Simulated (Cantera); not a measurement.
Source: NASA polynomial tables (part measured, part estimated), evaluated in Cantera. Values are per mole of reaction as written; species without (g) are pure solids or liquids, kept so even where they would boil at 1 bar.

**Question.** Between 423 and 823 K, where is each reaction favourable under standard conditions?
- 2 KOH(g) + O₂(g) + 2 S = K₂SO₄ + H₂S(g)
- S₂(g) + 12 KOH(g) = 2 SO₃(g) + 12 K + 6 H₂O(g)
- KOH = K(g) + H(g) + O(g)

**Answer.** 
- 2 KOH(g) + O₂(g) + 2 S = K₂SO₄ + H₂S(g): ΔG° is -840 kJ at 423 K and -689 kJ at 823 K; it stays negative (K > 1). ΔH° is -995 kJ and ΔS° -372 J/K at 823 K.
- S₂(g) + 12 KOH(g) = 2 SO₃(g) + 12 K + 6 H₂O(g): ΔG° is 684 kJ at 423 K and 893 kJ at 823 K; it stays positive (K < 1). ΔH° is 476 kJ and ΔS° -506 J/K at 823 K.
- KOH = K(g) + H(g) + O(g): ΔG° is 830 kJ at 423 K and 696 kJ at 823 K; it stays positive (K < 1). ΔH° is 958 kJ and ΔS° 319 J/K at 823 K.
